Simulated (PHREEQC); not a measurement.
PHREEQC input (ion-association model, wateq4f.dat):

```
SOLUTION_SPECIES
  PO4-3 + 3H+ = H3PO4  # constants of phreeqc.dat
    -log_k 21.721
    -delta_h -10.1 kJ
SOLUTION 1
  temp 25
  units mol/kgw
  pH 7 charge
  P 0.02
  F 8e-05
  Na 8e-05
END
```

Output (species under 1e-08 mol/kgw left out):

```
Initial solution 1.

-----------------------------Solution composition------------------------------

	Elements           Molality       Moles

	F                 8.000e-05   8.000e-05
	Na                8.000e-05   8.000e-05
	P                 2.000e-02   2.000e-02

----------------------------Description of solution----------------------------

                                       pH  =   2.070      Charge balance
                                       pe  =   4.000
                        Activity of water  =   0.999
                 Ionic strength (mol/kgw)  =   9.376e-03
                       Mass of water (kg)  =   1.000e+00
                 Total alkalinity (eq/kg)  =  -2.000e-02
                       Temperature (°C)  =  25.00
                  Electrical balance (eq)  =  -1.723e-12
 Percent error, 100*(Cat-|An|)/(Cat+|An|)  =  -0.00
                               Iterations  =  10
                                  Total H  = 1.110724e+02
                                  Total O  = 5.558622e+01

----------------------------Distribution of species----------------------------

                                               Log       Log       Log    mole V
   Species          Molality    Activity  Molality  Activity     Gamma  cm³/mol

   H+              9.296e-03   8.510e-03    -2.032    -2.070    -0.038      0.00
   H2O             5.551e+01   9.995e-01     1.744    -0.000     0.000     18.07
F             8.000e-05
   HF              7.357e-05   7.373e-05    -4.133    -4.132     0.001     (0)
   F-              6.399e-06   5.777e-06    -5.194    -5.238    -0.044     (0)
   H2F2            1.413e-08   1.417e-08    -7.850    -7.849     0.001     (0)
Na            8.000e-05
   Na+             8.000e-05   7.244e-05    -4.097    -4.140    -0.043     (0)
P             2.000e-02
   H3PO4           1.063e-02   1.065e-02    -1.973    -1.973     0.001     (0)
   H2PO4-          9.370e-03   8.503e-03    -2.028    -2.070    -0.042     (0)
   HPO4-2          9.185e-08   6.204e-08    -7.037    -7.207    -0.170     (0)

------------------------------Saturation indices-------------------------------

  Phase               SI** log IAP   log K(298 K,   1 atm)

  H2(g)           -12.14    -15.29   -3.15  H2
  H2O(g)           -1.51     -0.00    1.51  H2O
  O2(g)           -58.91    -61.80   -2.89  O2

**For a gas, SI = log10(fugacity). Fugacity = pressure * phi / 1 atm.
  For ideal gases, phi = 1.
```

This is a speciation only: nothing precipitates in the calculation. H3PO4, which wateq4f.dat lacks, is added to it with the constant of phreeqc.dat. Rows of some solids may be left out of the saturation table. The pe isn't typed and stays at its default of 4, so the indices of metals, sulfur and redox gases mean little.
